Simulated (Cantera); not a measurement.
Silicon carbide growth: CH₃SiH₃ + C₂H₂ + H₂ + HCl

Charge: 1 mol CH₃SiH₃, a varied amount of C₂H₂, 76 mol H₂, 0.46 mol HCl, held at 75.0 Torr.

Equilibrium computed with Cantera from the NASA thermochemical tables; the gas is ideal and each condensed phase is pure. Candidate condensed phases: C, C₆H₆, C₇H₈, C₈H₁₈, Si, SiC; 109 gas species. The feed counts by its element totals alone. The tables' values for SiCl₃ are old estimates. Rates play no part.

Problem. Map the stable condensed phases over T = 2073, 2098, 2123, 2148, 2173, 2198, 2223, 2248, 2273, 2298, 2323, 2348, 2373, 2398 K and n(C₂H₂) in mol = 0.055, 0.092, 0.15, 0.26, 0.43, 0.72, 1.2.

Solution. 
```
T in K \ n(C₂H₂) in mol
         0.055 0.092  0.15  0.26  0.43  0.72   1.2
   2398      A     A     A     A     B     B     B
   2373      A     A     A     A     B     B     B
   2348      A     A     A     A     B     B     B
   2323      A     A     A     A     B     B     B
   2298      A     A     A     A     B     B     B
   2273      A     A     A     B     B     B     B
   2248      A     A     A     B     B     B     B
   2223      A     A     A     B     B     B     B
   2198      A     A     A     B     B     B     B
   2173      A     A     A     B     B     B     B
   2148      A     A     B     B     B     B     B
   2123      A     A     B     B     B     B     B
   2098      A     A     B     B     B     B     B
   2073      A     A     B     B     B     B     B
```
A: SiC; B: C + SiC.
